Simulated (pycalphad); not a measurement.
**Phase fractions of Al-20.66Si-4.06C (at.%)**

All values are pycalphad results on the COST 507 light-alloy database (1999) (1 atm), not direct measurements. The database dates from 1999; later assessments differ in places, in temperatures and in the compounds included. Phase fractions are per mole of atoms.

| T (°C) | liquid | AL4SIC4 | CSI | diamond (Si) | fcc | AL8SIC7 |
|---|---|---|---|---|---|---|
| 1577 | 0.916 | 0.084 | - | - | - | - |
| 1502 | … | … | - | - | - | - |
| 1427 | 0.910 | 0.090 | - | - | - | - |
| 1352 | 0.909 | 0.091 | - | - | - | - |
| 1277 | 0.909 | 0.091 | - | - | - | - |
| 1202 | 0.909 | 0.091 | - | - | - | - |
| 1127 | 0.909 | 0.091 | - | - | - | - |
| 1052 | 0.909 | 0.091 | - | - | - | - |
| 977 | 0.909 | 0.085 | 0.006 | - | - | - |
| 902 | 0.913 | 0.054 | 0.034 | - | - | - |
| 827 | 0.917 | 0.019 | 0.064 | - | - | - |
| 752 | 0.919 | - | 0.081 | - | - | - |
| 677 | 0.919 | - | 0.081 | - | - | - |
| 602 | … | 0.091 | - | … | - | - |
| 527 | - | 0.091 | - | 0.189 | 0.719 | - |
| 452 | - | 0.091 | - | 0.193 | 0.716 | - |
| 377 | - | - | - | 0.199 | 0.708 | 0.093 |
| 302 | - | - | - | 0.200 | 0.707 | 0.093 |
| 227 | - | - | - | 0.201 | 0.706 | 0.093 |

Problem. Fill in the missing entries.

Solution. 
- 1502, liquid: 0.912
- 1502, AL4SIC4: 0.088
- 602, liquid: 0.824
- 602, diamond (Si): 0.084

Database names, with the compositions (at.%) that they take in these runs: AL4SIC4: Al 44 C 44 Si 11; CSI: Si 50 C 50; AL8SIC7: Al 50 C 44 Si 6.
